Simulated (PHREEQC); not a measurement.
PHREEQC input (ion-association model, wateq4f.dat):

```
SOLUTION 1
  temp 20
  units mol/kgw
  pH 7 charge
  F 0.28811
  Cs 0.00011
  Si 0.046
  N(-3) 0.092
  Cl 0.0028
END
```

Output (species under 1e-12 mol/kgw left out):

```
Initial solution 1.

-----------------------------Solution composition------------------------------

	Elements           Molality       Moles

	Cl                2.800e-03   2.800e-03
	Cs                1.100e-04   1.100e-04
	F                 2.881e-01   2.881e-01
	N(-3)             9.200e-02   9.200e-02
	Si                4.600e-02   4.600e-02

----------------------------Description of solution----------------------------

                                       pH  =   2.387      Charge balance
                                       pe  =   4.000
                        Activity of water  =   0.997
                 Ionic strength (mol/kgw)  =   1.432e-01
                       Mass of water (kg)  =   1.000e+00
                 Total alkalinity (eq/kg)  =  -1.988e-01
                       Temperature (°C)  =  20.00
                  Electrical balance (eq)  =  -4.163e-17
 Percent error, 100*(Cat-|An|)/(Cat+|An|)  =  -0.00
                               Iterations  =  13
                                  Total H  = 1.113952e+02
                                  Total O  = 5.550622e+01

----------------------------Distribution of species----------------------------

                                               Log       Log       Log    mole V
   Species          Molality    Activity  Molality  Activity     Gamma  cm³/mol

   H+              5.050e-03   4.101e-03    -2.297    -2.387    -0.090      0.00
   OH-             2.245e-12   1.651e-12   -11.649   -11.782    -0.133     (0)
   H2O             5.551e+01   9.973e-01     1.744    -0.001     0.000     18.05
Cl            2.800e-03
   Cl-             2.800e-03   2.069e-03    -2.553    -2.684    -0.131     (0)
Cs            1.100e-04
   Cs+             1.100e-04   8.400e-05    -3.959    -4.076    -0.117     (0)
F             2.881e-01
   SiF6-2          4.600e-02   1.550e-02    -1.337    -1.810    -0.473     (0)
   HF              9.137e-03   9.443e-03    -2.039    -2.025     0.014     (0)
   F-              2.282e-03   1.679e-03    -2.642    -2.775    -0.133     (0)
   H2F2            2.687e-04   2.777e-04    -3.571    -3.556     0.014     (0)
   HF2-            7.931e-05   5.833e-05    -4.101    -4.234    -0.133     (0)
N(-3)         9.200e-02
   NH4+            9.200e-02   7.026e-02    -1.036    -1.153    -0.117     (0)
   NH3             6.816e-09   6.816e-09    -8.166    -8.166     0.000     (0)
Si            4.600e-02
   SiF6-2          4.600e-02   1.550e-02    -1.337    -1.810    -0.473     (0)
   H4SiO4          9.702e-07   1.003e-06    -6.013    -5.999     0.014     (0)

------------------------------Saturation indices-------------------------------

  Phase               SI** log IAP   log K(293 K,   1 atm)

  Chalcedony       -2.39     -6.00   -3.61  SiO2
  Cristobalite     -2.34     -6.00   -3.66  SiO2
  H2(g)           -12.77    -15.90   -3.13  H2
  H2O(g)           -1.64     -0.00    1.64  H2O
  NH3(g)          -10.04     -8.17    1.87  NH3
  O2(g)           -59.36    -62.22   -2.85  O2
  Quartz           -1.94     -6.00   -4.06  SiO2
  Silicagel        -2.92     -6.00   -3.07  SiO2
  SiO2(a)          -3.24     -6.00   -2.75  SiO2

**For a gas, SI = log10(fugacity). Fugacity = pressure * phi / 1 atm.
  For ideal gases, phi = 1.
```

Precipitation was switched off in this run. SiF6-2 is the database's only silicon fluoride. Rows of some solids may be left out of the saturation table. The pe isn't typed and stays at its default of 4, so the indices of metals, sulfur and redox gases mean little.
